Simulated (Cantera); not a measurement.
Input (Python, Cantera) and output of one run.

```python
import numpy as np
import cantera as ct

gas_names = """
    O2 N2
""".split()
cond_names = """
    V(cr) VN(s) VO(s) V2O3(s) V2O4(II) V2O5(s)
""".split()


# ... load() reads the species with a 1 bar reference pressure and builds the phases ...
species = {s.name: s for s in load("nasa_gas.yaml", gas_names) + load("nasa_condensed.yaml", cond_names)}
T = 650
g = {n: (s.thermo.h(T) - T * s.thermo.s(T)) / (ct.gas_constant * T * np.log(10)) for n, s in species.items()}
valid = cond_names  # the entries whose range holds T


def stable(la, lb):
    # potentials (over RT ln 10) of the two non-metals from log10 p(O2) and log10 p(N2) in bar
    mu = {}
    mu["O"] = (g["O2"] + la) / 2
    mu["N"] = (g["N2"] + lb) / 2
    cost = {}
    for n in valid:
        c = species[n].composition
        cost[n] = (g[n] - sum(c.get(e, 0) * m for e, m in mu.items())) / c["V"]
    return min(cost, key=cost.get)


results = []
for lb in [1, -1.6, -4.1, -6.7, -9.2, -11.8, -14.3, -16.9, -19.4, -22]:
    row = [stable(la, lb) for la in [-23, -21.9, -20.8, -19.7, -18.6, -17.5, -16.4, -15.3, -14.2, -13.1, -12, -11, -9.9, -8.8, -7.7, -6.6, -5.5, -4.4, -3.3, -2.2, -1.1, 0]]
    results.append(row)
    print(f"{lb:6.1f}  " + " ".join(f"{valid.index(n):x}" for n in row))
print("key: " + ", ".join(f"{i:x} {n}" for i, n in enumerate(valid)))
```

Result:

```
   1.0  4 4 4 4 4 4 4 4 4 4 4 4 5 5 5 5 5 5 5 5 5 5
  -1.6  4 4 4 4 4 4 4 4 4 4 4 4 5 5 5 5 5 5 5 5 5 5
  -4.1  4 4 4 4 4 4 4 4 4 4 4 4 5 5 5 5 5 5 5 5 5 5
  -6.7  4 4 4 4 4 4 4 4 4 4 4 4 5 5 5 5 5 5 5 5 5 5
  -9.2  4 4 4 4 4 4 4 4 4 4 4 4 5 5 5 5 5 5 5 5 5 5
 -11.8  4 4 4 4 4 4 4 4 4 4 4 4 5 5 5 5 5 5 5 5 5 5
 -14.3  4 4 4 4 4 4 4 4 4 4 4 4 5 5 5 5 5 5 5 5 5 5
 -16.9  4 4 4 4 4 4 4 4 4 4 4 4 5 5 5 5 5 5 5 5 5 5
 -19.4  4 4 4 4 4 4 4 4 4 4 4 4 5 5 5 5 5 5 5 5 5 5
 -22.0  4 4 4 4 4 4 4 4 4 4 4 4 5 5 5 5 5 5 5 5 5 5
key: 0 V(cr), 1 VN(s), 2 VO(s), 3 V2O3(s), 4 V2O4(II), 5 V2O5(s)
```

Cantera with NASA thermochemical tables; ideal gases at 1 bar, condensed phases pure. VN, VO: taken at fixed stoichiometry. Not in the tables: V3O5 to V6O13, V2N.
